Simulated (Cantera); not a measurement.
Input: 1 mol CHF3, 0.031 mol CH4, 0.52 mol H2, at 2573 K and 16.0 Pa.

Method: chemical equilibrium by Gibbs-energy minimisation in Cantera with the NASA 1993 tables (ideal gas, pure condensed phases). Candidate condensed phases: C, C6H6, C7H8, C8H18; 95 gas species. Equilibrium is a limit: real reactors are often held back by kinetics, nucleation or transport.

Base state: HF 0.642, F 0.291, H 0.0408, CF 0.0118, C3 0.00936, C 0.00276, CF2 0.000940, C2 0.000874 (mole fractions); condensed: C(graphite).

**Question.** What changes in the equilibrium state with this change: pressure from 16.0 Pa to 1.00 bar?

**Answer.** 
| species | before | after |
|---|---|---|
| HF | 0.642 | 0.852 |
| CF2 | 0.000940 | 0.0771 |
| F | 0.291 | 0.0334 |
| CF4 | <1e-9 | 0.0318 |
| H | 0.0408 | 7.57e-5 |
| CF | 0.0118 | 0.00136 |
| CF3 | 7.44e-8 | 0.00437 |
| CHF3 | <1e-9 | 2.97e-5 |
| C3 | 0.00936 | 1.50e-6 |
| C2 | 0.000874 | 1.40e-7 |
| C(graphite), mol | 0.886 | 0.740 |
Gases not in the tables: C2F6 and larger saturated fluorocarbons.
